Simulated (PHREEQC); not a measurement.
Solution (25 °C): 0.15 mol Pb(NO3)2, 0.00018 mol ZnCl2, 3.2e-05 mol H2SO4 and 0.0013 mol Na2SO4 per kg of water. Closed to the air; pH follows from the charge balance.

All values are PHREEQC results (ion-association model, phreeqc.dat), not measurements.

### Question
Give the saturation index SI = log(IAP/K) of Anglesite (PbSO4), Pb(OH)2 (Pb(OH)2), before anything precipitates. Which could form?

### Answer
Anglesite +2.07; Pb(OH)2 -1.68. Supersaturated: Anglesite. (pH 4.06.)

A positive SI says that a solid can form, not how fast.
